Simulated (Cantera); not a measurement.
A freely propagating, adiabatic, planar premixed flame of 7.34 % C2H6, 17.1 % O2, 75.6 % N2, unburnt at 700 K and 200000 Pa; multicomponent transport, grid criteria slope 0.08 and curve 0.16, no radiation.

Cantera simulation using GRI-Mech 3.0 (53 species, 325 reactions); the numbers are that mechanism's predictions, not measurements. Burning velocities carry a grid error of a few per cent, more on coarse grids.

x: mole fraction of selected species; z is measured from the peak of heat release.

| z (mm) | T (K) | u (m/s) | x C2H6 | x O2 | x C2H2 | x HO2 | x O | x H2O |
|---|---|---|---|---|---|---|---|---|
| -0.813 | 701 | 0.744 | 0.0731 | 0.170 | 4.02e-7 | ? | <1e-8 | 0.000152 |
| -0.542 | 705 | 0.753 | 0.0726 | 0.169 | 4.88e-6 | ? | <1e-8 | 0.00107 |
| -0.407 | 720 | 0.774 | 0.0718 | 0.166 | 2.48e-5 | ? | <1e-8 | 0.00356 |
| -0.271 | 799 | 0.872 | 0.0683 | 0.156 | 0.000180 | ? | <1e-8 | 0.0141 |
| -0.136 | 1147 | 1.30 | 0.0449 | 0.116 | 0.00133 | ? | 9.12e-7 | 0.0533 |
| -0.0678 | 1478 | 1.72 | 0.0170 | 0.0752 | 0.00314 | ? | 2.13e-5 | 0.0879 |
| 0 | 1793 | 2.13 | 0.00118 | 0.0346 | 0.00544 | ? | 0.000116 | 0.119 |
| 0.0678 | 1966 | 2.35 | 2.00e-5 | 0.0123 | 0.00407 | ? | 0.000137 | 0.134 |
| 0.136 | 2037 | 2.44 | 1.61e-6 | 0.00417 | 0.00226 | ? | 8.96e-5 | 0.138 |
| 0.271 | 2079 | 2.48 | 1.01e-7 | 0.000566 | 0.000906 | ? | 3.69e-5 | 0.137 |
| 0.542 | 2098 | 2.50 | <1e-8 | 3.55e-5 | 0.000296 | ? | 1.65e-5 | 0.135 |
| 1.08 | 2106 | 2.51 | <1e-8 | 8.21e-6 | 7.94e-5 | <1e-8 | 8.43e-6 | 0.134 |
| 2.17 | 2110 | 2.52 | <1e-8 | 4.06e-6 | 1.67e-5 | <1e-8 | 4.40e-6 | 0.134 |

**Question.** What belongs in the gaps?

**Answer.** 
- -0.813, x HO2: 3.22e-7
- -0.542, x HO2: 3.05e-6
- -0.407, x HO2: 1.30e-5
- -0.271, x HO2: 7.83e-5
- -0.136, x HO2: 0.000412
- -0.0678, x HO2: 0.000259
- 0, x HO2: 6.45e-5
- 0.0678, x HO2: 1.07e-5
- 0.136, x HO2: 2.51e-6
- 0.271, x HO2: 2.76e-7
- 0.542, x HO2: 2.31e-8
